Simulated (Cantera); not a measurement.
Predominance diagram of Ti at 1527 °C against the partial pressures of O2 and N2 (log10, bar). Cantera with NASA thermochemical tables; ideal gases at 1 bar, condensed phases pure. Candidates: Ti(β), TiN(s), TiO(s), TiO2(rutile), Ti2O3(s), Ti3O5(s), Ti4O7(s). Only these pure phases compete in this equilibrium. TiN, TiO: taken at fixed stoichiometry. Not in the tables: Magnéli phases beyond Ti4O7, Ti2N.

Question: Which phase is stable at these pairs, and which metal-bearing vapour leads over it? (-3.7, -0.6); (-6.2, -3.8); (-14.8, -1.3); (-14.8, -5.7); (-1.2, -5.1); (-14.8, -3.2); (-3.7, -3.8)

Answer: 
```json
[
 {"log p(O2)": "-3.7", "log p(N2)": "-0.6", "phase": "TiO2(rutile)", "chief vapour": "TiO2", "log p (bar)": "-8.4"},
 {"log p(O2)": "-6.2", "log p(N2)": "-3.8", "phase": "TiO2(rutile)", "chief vapour": "TiO2", "log p (bar)": "-8.4"},
 {"log p(O2)": "-14.8", "log p(N2)": "-1.3", "phase": "TiN(s)", "chief vapour": "TiO", "log p (bar)": "-8.5"},
 {"log p(O2)": "-14.8", "log p(N2)": "-5.7", "phase": "Ti2O3(s)", "chief vapour": "TiO", "log p (bar)": "-8.2"},
 {"log p(O2)": "-1.2", "log p(N2)": "-5.1", "phase": "TiO2(rutile)", "chief vapour": "TiO2", "log p (bar)": "-8.4"},
 {"log p(O2)": "-14.8", "log p(N2)": "-3.2", "phase": "Ti2O3(s)", "chief vapour": "TiO", "log p (bar)": "-8.2"},
 {"log p(O2)": "-3.7", "log p(N2)": "-3.8", "phase": "TiO2(rutile)", "chief vapour": "TiO2", "log p (bar)": "-8.4"}
]
```
